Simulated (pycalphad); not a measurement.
## Effect of Zr content in Si-Zr

CALPHAD calculation (pycalphad, COST 507 light-alloy database (1999)), 1 atm. The data set is of 1999 and partly superseded. Phase fractions are per mole of atoms. Kinetics are ignored, which matters at the lower temperatures.

One of these alloys has its liquidus at 2327 K, its solidus at 1635 K, and holds SI2ZR 0.99, diamond (Si) 0.01 at 500 K. Which?
(A) Si-86.42Zr (wt.%)
(B) Si-76.21Zr (wt.%)
(C) Si-61.64Zr (wt.%)

C, Si-61.64Zr (wt.%). The others: Si-76.21Zr (wt.%), liquidus 2507, solidus 1900; Si-86.42Zr (wt.%), liquidus 2471, solidus 2200

Database names, with the compositions (at.%) that they take in these runs: SI2ZR: Si 67 Zr 33.
